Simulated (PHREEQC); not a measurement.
TMAH is added in steps, without added water, to 1 kg of water holding 67 mmol/kgw HF, 62 mmol/kgw (CH3)4NF, 0.097 mmol/kgw H2SiF6 and 0.33 mmol/kgw HCl, at 50 °C. O2 is buffered at 0.21 atm. CO2 from the air is kept out. Only these solids could form: SiO2(a).

Base run: PHREEQC, ion-association model, phreeqc.dat. Each further column changes one thing. The table gives HF (mol/kgw).

```
TMAH added (mol)     base  HCl left out  (CH3)4NF left out  no solid may form
----------------  -------  ------------  -----------------  -----------------
0                  0.0549        0.0546             0.0599             0.0549
0.009125           0.0461        0.0457             0.0533             0.0461
0.01369            0.0418        0.0415             0.0491             0.0418
0.02281            0.0336        0.0334             0.0401             0.0336
0.02738            0.0297        0.0294             0.0356             0.0297
0.0365             0.0222        0.0220             0.0267             0.0222
0.04562            0.0152        0.0149             0.0183             0.0152
0.05019            0.0118        0.0116             0.0142             0.0118
0.05931           0.00541       0.00519            0.00652            0.00541
0.06388           0.00236       0.00215            0.00284            0.00236
0.073             3.30e-9       3.09e-9            1.75e-9            3.30e-9
```

(CH3)4N+ isn't in the database: it is added as a free cation with an ion size of 4 Å. Constants without temperature data keep their 25 °C values here. SiF6-2 is the database's only silicon fluoride.
